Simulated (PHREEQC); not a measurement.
Solution (20 °C): 0.033 mol/kgw HF, 0.00061 mol/kgw H2SiF6, 0.2 mol/kgw H3PO4 and 0.00024 mol/kgw H2SO4. Closed to the air; pH follows from the charge balance.

All values are PHREEQC results (ion-association model, phreeqc.dat), not measurements.

### Question
Give the saturation index SI = log(IAP/K) of Quartz (SiO2), Chalcedony (SiO2), before anything precipitates. Which could form?

### Answer
Quartz -4.98; Chalcedony -5.43. All of them are undersaturated. (pH 1.45.)

SiF6-2 is the database's only silicon fluoride.
